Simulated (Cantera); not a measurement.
What does this Cantera script print?

```python
import numpy as np
import cantera as ct

gas_names = """
    O2 N2
""".split()
cond_names = """
    AL(cr) ALN(s) AL2O3(a)
""".split()


# ... load() reads the species with a 1 bar reference pressure and builds the phases ...
species = {s.name: s for s in load("nasa_gas.yaml", gas_names) + load("nasa_condensed.yaml", cond_names)}
T = 775
g = {n: (s.thermo.h(T) - T * s.thermo.s(T)) / (ct.gas_constant * T * np.log(10)) for n, s in species.items()}
valid = cond_names  # the entries whose range holds T


def stable(la, lb):
    # potentials (over RT ln 10) of the two non-metals from log10 p(O2) and log10 p(N2) in bar
    mu = {}
    mu["O"] = (g["O2"] + la) / 2
    mu["N"] = (g["N2"] + lb) / 2
    cost = {}
    for n in valid:
        c = species[n].composition
        cost[n] = (g[n] - sum(c.get(e, 0) * m for e, m in mu.items())) / c["Al"]
    return min(cost, key=cost.get)


results = []
for lb in [1, -2, -5, -8, -11, -14, -17, -20, -23, -26, -29, -32]:
    row = [stable(la, lb) for la in [-44, -41.8, -39.6, -37.4, -35.2, -33, -30.8, -28.6, -26.4, -24.2, -22, -19.8, -17.6, -15.4, -13.2, -11, -8.8, -6.6, -4.4, -2.2, 0]]
    results.append(row)
    print(f"{lb:6.1f}  " + " ".join(f"{valid.index(n):x}" for n in row))
print("key: " + ", ".join(f"{i:x} {n}" for i, n in enumerate(valid)))
```

Result:

```
   1.0  1 2 2 2 2 2 2 2 2 2 2 2 2 2 2 2 2 2 2 2 2
  -2.0  2 2 2 2 2 2 2 2 2 2 2 2 2 2 2 2 2 2 2 2 2
  -5.0  2 2 2 2 2 2 2 2 2 2 2 2 2 2 2 2 2 2 2 2 2
  -8.0  2 2 2 2 2 2 2 2 2 2 2 2 2 2 2 2 2 2 2 2 2
 -11.0  2 2 2 2 2 2 2 2 2 2 2 2 2 2 2 2 2 2 2 2 2
 -14.0  2 2 2 2 2 2 2 2 2 2 2 2 2 2 2 2 2 2 2 2 2
 -17.0  2 2 2 2 2 2 2 2 2 2 2 2 2 2 2 2 2 2 2 2 2
 -20.0  2 2 2 2 2 2 2 2 2 2 2 2 2 2 2 2 2 2 2 2 2
 -23.0  2 2 2 2 2 2 2 2 2 2 2 2 2 2 2 2 2 2 2 2 2
 -26.0  2 2 2 2 2 2 2 2 2 2 2 2 2 2 2 2 2 2 2 2 2
 -29.0  2 2 2 2 2 2 2 2 2 2 2 2 2 2 2 2 2 2 2 2 2
 -32.0  2 2 2 2 2 2 2 2 2 2 2 2 2 2 2 2 2 2 2 2 2
key: 0 AL(cr), 1 ALN(s), 2 AL2O3(a)
```

Standard-state values (1 bar) from the NASA 1993 polynomials, evaluated with Cantera.
